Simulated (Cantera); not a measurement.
A Cantera script and its output.

```python
import numpy as np
import cantera as ct

gas = ct.Solution("gri30.yaml")
gas.TPX = 425, 89000, {'C2H6': 1, 'O2': 3.18, 'N2': 12}
inlet = ct.Reservoir(gas, clone=True)
gas.equilibrate("HP")  # start burning
reactor = ct.IdealGasConstPressureReactor(gas, energy="on", clone=False)
exhaust = ct.Reservoir(gas, clone=True)
tau = [0.053, 0.024, 0.01, 0.0046, 0.0021, 0.00091, 0.0004, 0.00018, 7.9e-05][0]
for a, b in ((inlet, reactor), (reactor, exhaust)):
    ct.MassFlowController(a, b, mdot=lambda t: reactor.mass / tau)
net = ct.ReactorNet([reactor])
show = ['C2H6', 'O2', 'CH2', 'H2', 'H2O', 'NO']

rows = []
print(f"{'tau/s':>10s}{'T/K':>9s}" + "".join(f"{s:>11s}" for s in show))
for tau in [0.053, 0.024, 0.01, 0.0046, 0.0021, 0.00091, 0.0004, 0.00018, 7.9e-05]:
    net.initial_time = 0.0
    net.advance(30 * tau)
    before = gas.X
    net.advance(40 * tau)
    drift = np.max(np.abs(gas.X - before) / (gas.X + 1e-9))
    rows.append([gas.T, *gas[show].X, drift])
    print(f"{tau:10.3e}{gas.T:9.1f}" + "".join(f"{x:11.3e}" for x in gas[show].X))
```

Result:

```
     tau/s      T/K       C2H6         O2        CH2         H2        H2O         NO
 5.300e-02   2280.9  3.746e-07  2.922e-03  3.082e-07  1.180e-02  1.603e-01  9.115e-04
 2.400e-02   2257.2  7.926e-07  3.964e-03  5.272e-07  1.254e-02  1.586e-01  7.715e-04
 1.000e-02   2221.0  1.781e-06  5.534e-03  9.100e-07  1.366e-02  1.560e-01  5.956e-04
 4.600e-03   2181.0  3.600e-06  7.232e-03  1.450e-06  1.487e-02  1.532e-01  4.442e-04
 2.100e-03   2135.3  7.293e-06  9.147e-03  2.329e-06  1.621e-02  1.500e-01  3.173e-04
 9.100e-04   2083.7  1.568e-05  1.138e-02  3.975e-06  1.759e-02  1.467e-01  2.179e-04
 4.000e-04   2032.5  3.463e-05  1.396e-02  7.135e-06  1.877e-02  1.438e-01  1.507e-04
 1.800e-04   1979.8  8.164e-05  1.769e-02  1.389e-05  1.971e-02  1.416e-01  1.040e-04
 7.900e-05   1887.0  2.826e-04  2.768e-02  3.513e-05  2.133e-02  1.393e-01  5.416e-05
```

Computed with Cantera and GRI-Mech 3.0 (53 species, 325 reactions).
